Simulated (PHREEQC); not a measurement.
Solution A (23 mmol/kgw CaCl2 and 0.3 mmol/kgw Na2SO4) is mixed with solution B (0.0059 mol FeCl3, 0.0001 mol ZnCl2, 0.094 mol H2SO4 and 0.0093 mol NaCl per kg of water) at 25 °C; shares are by mass of water, 1 kg in all. O2 is buffered at 0.21 atm. No CO2 enters from the air. The run lets Anhydrite, Goethite, Halite, Zn(OH)2(e) precipitate or redissolve, and no other solid.

Equilibrium calculation in PHREEQC: ion-association model, phreeqc.dat.

```json
[
 {"share of solution B": "0", "pH": "6.95", "Goethite (mol)": "0", "Fe in solution (mol/kgw)": "0", "Ca+2 (mol/kgw)": "0.0229"},
 {"share of solution B": "0.1", "pH": "1.84", "Goethite (mol)": "0.000580", "Fe in solution (mol/kgw)": "1.05e-5", "Ca+2 (mol/kgw)": "0.0182"},
 {"share of solution B": "0.2", "pH": "1.58", "Goethite (mol)": "0.00108", "Fe in solution (mol/kgw)": "9.63e-5", "Ca+2 (mol/kgw)": "[?]"},
 {"share of solution B": "0.3", "pH": "1.44", "Goethite (mol)": "0.00143", "Fe in solution (mol/kgw)": "0.000342", "Ca+2 (mol/kgw)": "0.0123"},
 {"share of solution B": "0.4", "pH": "1.34", "Goethite (mol)": "0.00154", "Fe in solution (mol/kgw)": "0.000819", "Ca+2 (mol/kgw)": "0.0101"},
 {"share of solution B": "0.5", "pH": "1.26", "Goethite (mol)": "0.00137", "Fe in solution (mol/kgw)": "[?]", "Ca+2 (mol/kgw)": "[?]"},
 {"share of solution B": "0.6", "pH": "1.20", "Goethite (mol)": "0.000890", "Fe in solution (mol/kgw)": "[?]", "Ca+2 (mol/kgw)": "0.00626"},
 {"share of solution B": "0.7", "pH": "1.16", "Goethite (mol)": "9.39e-5", "Fe in solution (mol/kgw)": "0.00404", "Ca+2 (mol/kgw)": "0.00456"},
 {"share of solution B": "0.8", "pH": "1.11", "Goethite (mol)": "0", "Fe in solution (mol/kgw)": "0.00472", "Ca+2 (mol/kgw)": "0.00296"},
 {"share of solution B": "0.9", "pH": "1.07", "Goethite (mol)": "0", "Fe in solution (mol/kgw)": "0.00531", "Ca+2 (mol/kgw)": "0.00144"},
 {"share of solution B": "1", "pH": "1.03", "Goethite (mol)": "0", "Fe in solution (mol/kgw)": "0.00590", "Ca+2 (mol/kgw)": "0"}
]
```

**Question.** Fill in the missing entries.

**Answer.** 
- 0.2, Ca+2 (mol/kgw): 0.0149
- 0.5, Fe in solution (mol/kgw): 0.00158
- 0.5, Ca+2 (mol/kgw): 0.00809
- 0.6, Fe in solution (mol/kgw): 0.00265
